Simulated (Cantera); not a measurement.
A Cantera script and its output.

```python
import numpy as np
import cantera as ct

gas = ct.Solution("gri30.yaml")
gas.TPX = 325, 290000, {'C2H6': 1, 'O2': 2.92, 'N2': 11}
inlet = ct.Reservoir(gas, clone=True)
gas.equilibrate("HP")  # start burning
reactor = ct.IdealGasConstPressureReactor(gas, energy="on", clone=False)
exhaust = ct.Reservoir(gas, clone=True)
tau = [0.14, 0.045, 0.015, 0.0049, 0.0016, 0.00053, 0.00017, 5.8e-05, 1.9e-05, 6.2e-06][0]
for a, b in ((inlet, reactor), (reactor, exhaust)):
    ct.MassFlowController(a, b, mdot=lambda t: reactor.mass / tau)
net = ct.ReactorNet([reactor])
show = ['C2H6', 'O2', 'NO', 'CH4', 'C2H4', 'HCN']

rows = []
print(f"{'tau/s':>10s}{'T/K':>9s}" + "".join(f"{s:>11s}" for s in show))
for tau in [0.14, 0.045, 0.015, 0.0049, 0.0016, 0.00053, 0.00017, 5.8e-05, 1.9e-05, 6.2e-06]:
    net.initial_time = 0.0
    net.advance(30 * tau)
    before = gas.X
    net.advance(40 * tau)
    drift = np.max(np.abs(gas.X - before) / (gas.X + 1e-9))
    rows.append([gas.T, *gas[show].X, drift])
    print(f"{tau:10.3e}{gas.T:9.1f}" + "".join(f"{x:11.3e}" for x in gas[show].X))
```

Result:

```
     tau/s      T/K       C2H6         O2         NO        CH4       C2H4        HCN
 1.400e-01   2205.2  1.418e-07  1.019e-04  2.457e-04  5.859e-06  2.888e-07  1.387e-06
 4.500e-02   2199.2  3.994e-07  2.052e-04  3.052e-04  8.381e-06  7.891e-07  2.839e-06
 1.500e-02   2189.2  1.039e-06  4.226e-04  3.567e-04  1.042e-05  1.912e-06  4.911e-06
 4.900e-03   2172.6  2.659e-06  8.723e-04  3.875e-04  1.332e-05  4.325e-06  7.794e-06
 1.600e-03   2147.4  6.729e-06  1.723e-03  3.834e-04  1.967e-05  9.210e-06  1.165e-05
 5.300e-04   2112.1  1.725e-05  3.215e-03  3.379e-04  3.584e-05  1.934e-05  1.697e-05
 1.700e-04   2061.6  5.012e-05  6.138e-03  2.516e-04  8.910e-05  4.689e-05  2.590e-05
 5.800e-05   1963.2  2.082e-04  1.481e-02  1.123e-04  4.014e-04  1.994e-04  3.893e-05
 1.900e-05    325.0  6.702e-02  1.957e-01  5.609e-21  9.502e-19  1.830e-18  7.742e-21
 6.200e-06    325.0  6.702e-02  1.957e-01  2.456e-23  4.160e-21  8.013e-21  3.390e-23
```

Detailed kinetics in Cantera: GRI-Mech 3.0 (53 species, 325 reactions).
